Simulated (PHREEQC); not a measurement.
0.11 g of hydrous ferric oxide (600 m²/g; 0.2 weak and 0.005 strong sites per Fe, Dzombak-Morel constants, diffuse double layer) in 1 kg of water with 0.05 mol/kgw of an inert sodium salt and 5e-07 mol/kgw PbCl2 and 2.4e-05 mol/kgw NaH2PO4, at 25 °C; the pH is set by adding NaOH or the inert anion's acid. Oxygen is held at 0.21 atm. CO2 from the air is kept out. No solid was allowed to form.

The numbers come from PHREEQC with the ion-association model, wateq4f.dat.

```
pH   Pb sorbed (%)  P sorbed (%)  surface charge σ (C/m²)  surface potential ψ (mV)
---  -------------  ------------  -----------------------  ------------------------
3              0.6         100.0                    0.311                       162
3.5            5.6         100.0                    0.287                       158
4             34.5         100.0                    0.251                       152
4.5           81.2         100.0                    0.203                       141
5             97.2         100.0                    0.153                       126
5.5           99.6         100.0                    0.107                       109
6            100.0         100.0                    0.071                        88
6.5          100.0          99.9                    0.044                        66
7            100.0          99.8                    0.024                        42
7.5          100.0          98.8                    0.008                        16
8            100.0          93.1                   -0.004                        -9
8.5          100.0          70.9                   -0.017                       -31
9            100.0          34.4                   -0.030                       -50
```

H3PO4, which wateq4f.dat lacks, is added to it with the constant of phreeqc.dat. The database has no phosphate complexes of Pb. The oxide is taken as insoluble; below pH 4 it would dissolve.
